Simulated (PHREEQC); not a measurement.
Make-up at 25 °C: 0.18 mol/kgw CuCl2, 0.0048 mol/kgw BaCl2 and 0.00015 mol/kgw Na2SO4. Closed to the air; pH follows from the charge balance.

The numbers come from PHREEQC with the ion-association model, wateq4f.dat.

Q: The ionic strength comes out as 0.483 mol/kgw. What activity coefficients do CuCl3-, CuOH+, H+, Ba+2, Cu+2 get?

A: CuCl3- 0.65, CuOH+ 0.65, H+ 0.77, Ba+2 0.22, Cu+2 0.25.

Precipitation was switched off in this run. Examples of supersaturated solids here: Barite, Atacamite. Others may be too.
